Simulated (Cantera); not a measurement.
Reactions in the system F-H-K-N

Standard-state values (1 bar) from the NASA 1993 polynomials, evaluated with Cantera. Values are per mole of reaction as written; species without (g) are pure solids or liquids, kept so even where they would boil at 1 bar.

3 K(g) + 3 H(g) + 2 NF₃(g) = 2 N(g) + 3 KHF₂

```
T (K)  ΔH° (kJ)  ΔS° (J/K)  ΔG° (kJ)  log10 K
-----  --------  ---------  --------  -------
1748    -2353.7     -497.7   -1483.6    44.33
1898    -2344.7     -492.8   -1409.3    38.79
2048    -2336.0     -488.4   -1335.8    34.07
2198    -2327.4     -484.4   -1262.8    30.01
2348    -2319.1     -480.7   -1190.4    26.48
```
